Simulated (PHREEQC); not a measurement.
Predominance of Fe at 25 °C: total Fe 6e-05 mol/kgw, S(6) 0.0035, in an inert sodium salt; pH is set by adding NaOH or an inert acid, and the ionic strength runs from 0.024 to 0.16 mol/kgw over the map. No CO2 enters from the air. The second axis is pe, inside the stability field of water, with full redox equilibrium; S(-2) is shut off. Solids allowed: Hematite, Jarosite-Na, Melanterite, Magnetite. Others were left out.  Each point names the form that holds most of the Fe.

The numbers come from PHREEQC with the ion-association model, wateq4f.dat.

Q: At pe = 10, how does the predominant form change with pH (grid from 1 to 10, step 1)?

A: Fe+2 at pH 1; Hematite (solid) at pH 2 to 10.

Q: At pe = -1, how does the predominant form change with pH (grid from 2 to 13, step 1)?

A: Fe+2 at pH 2 to 5; Hematite (solid) at pH 6 to 13.

Phases and species missing from the database can't appear, and slow reactions may keep a real system off this map.  Solid Fe(OH)2 and iron metal are not in the database.
